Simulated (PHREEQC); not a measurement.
0.15 mol of Quartz (SiO2) reacts with 1 kg of water at 25 °C by the database's rate law, with 6.1 m² per mol, salt factor 1. Oxygen alone is held at its pressure in air (log pO2 = -0.68). The system is closed to CO2. Precipitation was switched off in this run.

Base run: PHREEQC, ion-association model, phreeqc.dat. Each further column changes one thing. The table gives dissolved Si (mol/kgw).

```
time (s)      base  surface area ten times larger  temperature from 25 to 40 °C
--------  --------  -----------------------------  ----------------------------
3000      5.58e-11                       5.58e-10                      3.17e-10
7540      1.40e-10                        1.40e-9                      7.98e-10
11900     2.21e-10                        2.21e-9                       1.26e-9
18900     3.51e-10                        3.51e-9                       2.00e-9
47500     8.83e-10                        8.83e-9                       5.03e-9
119000     2.21e-9                        2.21e-8                       1.26e-8
189000     3.51e-9                        3.51e-8                       2.00e-8
300000     5.58e-9                        5.58e-8                       3.17e-8
754000     1.40e-8                        1.40e-7                       7.98e-8
1890000    3.51e-8                        3.51e-7                       2.00e-7
3000000    5.58e-8                        5.56e-7                       3.17e-7
```

 Constants without temperature data keep their 25 °C values here.
